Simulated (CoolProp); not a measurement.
A single-stage vapour-compression cycle with R1123: evaporating at 246.15 K (dew point), condensing at 315.15 K (bubble point), superheat 10 K, subcooling 0 K, compressor efficiency 0.8, no pressure losses. Each further row changes one setting.

Values from CoolProp's reference Helmholtz-energy equation of state, Akasaka 2020.

| case | cooling COP | pressure ratio | discharge temperature (K) | refrigerating effect (kJ/kg) | volumetric capacity (kJ/m³) |
|---|---|---|---|---|---|
| as stated | 1.59 | 7.06 | 353.5 | 98.1 | 1860 |
| evaporating temperature 251.15 K | 1.81 | 5.90 | 350.7 | 101 | 2270 |
| condensing temperature 310.15 K | 1.86 | 6.30 | 347.0 | 108 | 2040 |
| subcooling 5 K | 1.76 | 7.06 | 353.5 | 109 | 2060 |
| superheat 20 K | 1.64 | 7.06 | 363.7 | 107 | 1920 |
| compressor efficiency 0.7 | 1.39 | 7.06 | 360.9 | 98.1 | 1860 |
